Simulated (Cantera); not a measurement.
Mixture: C2H4 : O2 : N2 = 1 : 6.82 : 25.6 (molar parts), equivalence ratio 0.44, at 10.0 bar, adiabatic and at constant volume. Ignition delay is the time to a rise of 400 K.

Computed with Cantera and GRI-Mech 3.0 (53 species, 325 reactions). GRI-Mech 3.0 was tuned for natural gas; its chemistry of ethylene as a main component is partial and can be far from experiment.

Task: What does this change do: 0.2 parts H2 added?

Result: 
| quantity | before | after |
|---|---|---|
| delay at 1000 K | 83.7 ms | 11.5 ms |
| delay at 1050 K | 32.8 ms | 4.83 ms |
| delay at 1100 K | 11.1 ms | 2.08 ms |
| delay at 1150 K | 3.30 ms | 0.856 ms |
| delay at 1200 K | 0.965 ms | 0.325 ms |
| delay at 1250 K | 0.306 ms | 0.120 ms |
| delay at 1300 K | 0.105 ms | 46.9 µs |
| apparent activation energy between 1200 and 1300 K | 290 kJ/mol | 250 kJ/mol |

Task: What does this change do: pressure from 10.0 bar to 24.0 bar?

Result: 
```tsv
quantity	before	after
delay at 1000 K	83.7 ms	29.4 ms
delay at 1050 K	32.8 ms	17.4 ms
delay at 1100 K	11.1 ms	8.07 ms
delay at 1150 K	3.30 ms	3.25 ms
delay at 1200 K	0.965 ms	1.20 ms
delay at 1250 K	0.306 ms	0.428 ms
delay at 1300 K	0.105 ms	0.159 ms
apparent activation energy between 1200 and 1300 K	290 kJ/mol	260 kJ/mol
```
The pressure lies above the range GRI-Mech 3.0 was tuned for (to about 10 atm).
